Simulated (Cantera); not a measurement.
An isothermal, constant-pressure homogeneous reactor starts with CH4 : CO2 = 1 : 4.4 (molar parts), at 2148 K and 4.93 atm. Integrator tolerance rtol = 1e-08.

Detailed kinetics in Cantera: GRI-Mech 3.0 (53 species, 325 reactions).

**Question.** What does this change do: temperature 2148 to 1225 K?

**Answer.** 
```tsv
quantity	before	after
x(CH4) at 7.00 s	3.82e-10 (gas-phase equilibrium 4.08e-10)	0.182 (gas-phase equilibrium 3.74e-5)
x(CO2) at 7.00 s	0.260 (gas-phase equilibrium 0.260)	0.813 (gas-phase equilibrium 0.317)
x(H) at 7.00 s	0.000499 (gas-phase equilibrium 0.000499)	1.15e-9 (gas-phase equilibrium 5.00e-8)
x(H2O2) at 7.00 s	1.36e-9 (gas-phase equilibrium 1.36e-9)	<1e-12 (gas-phase equilibrium <1e-12)
x(HO2) at 7.00 s	1.13e-9 (gas-phase equilibrium 1.13e-9)	<1e-12 (gas-phase equilibrium <1e-12)
x(HCO) at 7.00 s	3.04e-7 (gas-phase equilibrium 3.04e-7)	<1e-12 (gas-phase equilibrium 6.33e-10)
x(CH2CO) at 7.00 s	1.81e-12 (gas-phase equilibrium 1.91e-12)	5.58e-9 (gas-phase equilibrium 1.54e-10)
```
